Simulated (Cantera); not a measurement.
Input (Python, Cantera):

```python
import numpy as np
import cantera as ct

gas = ct.Solution("gri30.yaml")
gas.TPX = 648, 610000, {'C2H6': 1, 'O2': 3.65, 'N2': 13.7}
flame = ct.FreeFlame(gas, width=0.011)
flame.set_refine_criteria(ratio=3, slope=0.08, curve=0.16)
flame.transport_model = "mixture-averaged"
flame.solve(loglevel=0, auto=True)
z, T = flame.grid, flame.T
thick = (T[-1] - T[0]) / np.gradient(T, z).max()
show = ['C2H6', 'O2', 'OH', 'CO', 'C2H2', 'NO']
print(f"laminar burning velocity  {flame.velocity[0] * 100:.3f} cm/s")
print(f"burnt temperature         {T[-1]:.1f} K")
print(f"thermal thickness         {thick * 1e3:.4f} mm")
print(f"grid points               {len(z)}")
z0 = z[flame.heat_release_rate.argmax()]
print(f"{'z/mm':>9s}{'T/K':>9s}{'u/(m/s)':>9s}" + "".join(f"{s:>11s}" for s in show))
rows = []
for k in (-3, -2, -1.5, -1, -0.5, -0.25, 0, 0.25, 0.5, 1, 2, 4, 8):
    zz = z0 + k * thick
    rows.append([k * thick, np.interp(zz, z, T), np.interp(zz, z, flame.velocity),
                 *(np.interp(zz, z, flame.X[gas.species_index(s)]) for s in show)])
    print(f"{rows[-1][0] * 1e3:9.3f}{rows[-1][1]:9.1f}{rows[-1][2]:9.3f}" + "".join(f"{x:11.3e}" for x in rows[-1][3:]))
```

It prints:

```
laminar burning velocity  105.027 cm/s
burnt temperature         2469.1 K
thermal thickness         0.0639 mm
grid points               143
     z/mm      T/K  u/(m/s)       C2H6         O2         OH         CO       C2H2         NO
   -0.192    648.5    1.052  5.443e-02  1.986e-01  4.440e-14  1.473e-05  9.327e-08  7.626e-10
   -0.128    650.9    1.058  5.433e-02  1.981e-01  1.581e-12  8.974e-05  6.781e-07  4.771e-09
   -0.096    659.6    1.074  5.409e-02  1.969e-01  3.269e-11  3.734e-04  3.398e-06  2.092e-08
   -0.064    713.5    1.169  5.264e-02  1.911e-01  3.838e-09  2.231e-03  2.679e-05  1.541e-07
   -0.032   1050.2    1.758  3.867e-02  1.571e-01  9.078e-06  1.539e-02  2.616e-04  2.257e-06
   -0.016   1450.2    2.475  1.685e-02  1.153e-01  1.926e-04  3.375e-02  6.825e-04  7.133e-06
    0.000   1859.0    3.219  1.034e-03  6.814e-02  2.135e-03  5.332e-02  1.041e-03  1.535e-05
    0.016   2052.2    3.551  2.589e-06  4.119e-02  6.353e-03  5.171e-02  1.771e-04  2.680e-05
    0.032   2131.8    3.669  1.445e-09  3.101e-02  8.464e-03  4.152e-02  6.152e-06  3.635e-05
    0.064   2225.4    3.802  2.381e-14  2.419e-02  8.970e-03  3.004e-02  8.995e-09  4.924e-05
    0.128   2322.2    3.942  2.405e-20  1.951e-02  8.097e-03  2.233e-02  2.432e-13  6.875e-05
    0.255   2400.6    4.056  2.493e-27  1.595e-02  6.721e-03  1.688e-02  5.314e-18  9.987e-05
    0.511   2447.0    4.121  9.039e-29  1.364e-02  5.702e-03  1.310e-02  1.130e-19  1.489e-04
```

Computed with Cantera and GRI-Mech 3.0 (53 species, 325 reactions). Burning velocities carry a grid error of a few per cent, more on coarse grids.
